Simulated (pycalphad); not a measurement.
Phase fractions of Mg-1.09Si-0.54Mn-1.04Al (at.%)

Computed with pycalphad from the COST 507 light-alloy database (1999), at 1 atm. The data set is of 1999 and partly superseded. The system is extrapolated from its subsystems; higher-order compounds may be missing. Amounts are mole fractions of atoms. Diffusion is slow at the low end, where real alloys seldom reach equilibrium.

| T (°C) | liquid | MN5SI3 | hcp | MG2SI | β-Mn | AL8MN5_D810 | ALMNSI_BETA |
|---|---|---|---|---|---|---|---|
| 777 | 1.000 | - | - | - | - | - | - |
| 727 | 0.999 | 0.001 | - | - | - | - | - |
| 677 | 0.996 | 0.004 | - | - | - | - | - |
| 627 | 0.269 | 0.006 | 0.709 | 0.016 | - | - | - |
| 577 | - | - | 0.960 | 0.032 | 0.008 | - | - |
| 527 | - | - | 0.959 | 0.033 | 0.009 | - | - |
| 477 | - | - | 0.957 | 0.033 | - | 0.010 | - |
| 427 | - | - | 0.956 | 0.033 | - | 0.011 | - |
| 377 | - | - | 0.956 | 0.033 | - | 0.012 | - |
| 327 | - | - | 0.955 | 0.033 | - | 0.012 | - |
| 277 | - | - | 0.955 | 0.033 | - | 0.013 | - |
| 227 | - | - | 0.953 | 0.032 | - | 0.011 | 0.004 |
| 177 | - | - | 0.953 | 0.032 | - | 0.009 | 0.006 |
| 127 | - | - | 0.952 | 0.032 | - | 0.009 | 0.007 |
| 77 | - | - | 0.952 | 0.032 | - | 0.008 | 0.008 |

Database names, with the compositions (at.%) that they take in these runs: MN5SI3: Mn 62 Si 38; MG2SI: Mg 67 Si 33; AL8MN5_D810: Al 50-58 Mn 42-50; ALMNSI_BETA: Al 73 Mn 23 Si 4.
